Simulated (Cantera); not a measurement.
Source: NASA polynomial tables (part measured, part estimated), evaluated in Cantera. Values are per mole of reaction as written; species without (g) are pure solids or liquids, kept so even where they would boil at 1 bar.

CrO3(g) + NH3(g) → 3 OH(g) + CrN

```csv
T (K),ΔH° (kJ),ΔS° (J/K),ΔG° (kJ),log10 K
725,351.6,156.6,238.0,-17.15
825,353.0,158.5,222.3,-14.07
925,354.2,159.9,206.3,-11.65
1025,(withheld),(withheld),(withheld),(withheld)
1125,356.2,161.8,174.2,-8.09
1225,(withheld),(withheld),(withheld),(withheld)
```

### Question
Some entries are withheld; supply them.

### Answer

- 1025, ΔH° (kJ): 355.3
- 1025, ΔS° (J/K): 160.9
- 1025, ΔG° (kJ): 190.3
- 1025, log10 K: -9.70
- 1225, ΔH° (kJ): 357.1
- 1225, ΔS° (J/K): 162.6
- 1225, ΔG° (kJ): 157.9
- 1225, log10 K: -6.73
